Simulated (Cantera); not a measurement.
**Dilute partial oxidation**

An isothermal, constant-pressure homogeneous reactor starts with C2H6 : O2 : N2 = 0.0066 : 0.0052 : 1 (molar parts), equivalence ratio 4.4, at 1250 K and 3150 Torr.

Computed with Cantera and GRI-Mech 3.0 (53 species, 325 reactions).

```tsv
t (s)	x C2H6	x O2	x CH4	x C2H2	x H2O2	x CH2CO
0.000200	0.00643	0.00513	5.34e-6	1.89e-8	9.89e-8	4.30e-8
0.000601	0.00553	0.00498	3.55e-5	3.00e-6	8.46e-7	6.62e-6
0.00181	0.00215	0.00395	0.000298	9.86e-5	5.61e-7	0.000164
0.00543	0.000163	0.00131	0.00107	0.000614	3.68e-8	0.000265
0.0163	4.25e-5	0.000396	0.00143	0.00107	4.28e-9	0.000116
0.0490	1.56e-5	0.000131	0.00158	0.00145	8.01e-10	4.52e-5
0.147	6.28e-6	4.22e-5	0.00164	0.00173	1.40e-10	1.41e-5
0.443	2.71e-6	1.14e-5	0.00167	0.00193	1.95e-11	3.11e-6
1.33	1.38e-6	1.90e-6	0.00169	0.00205	1.89e-12	4.36e-7
4.00	1.06e-6	5.41e-8	0.00170	0.00210	<1e-12	7.78e-8
```
x: mole fraction; the columns are a selection and need not sum to one.

Equilibrium at this temperature and pressure: C2H6 5.13e-8, O2 <1e-12, CH4 0.000904, C2H2 2.20e-5, H2O2 <1e-12, CH2CO 9.42e-10 (gas phase only).
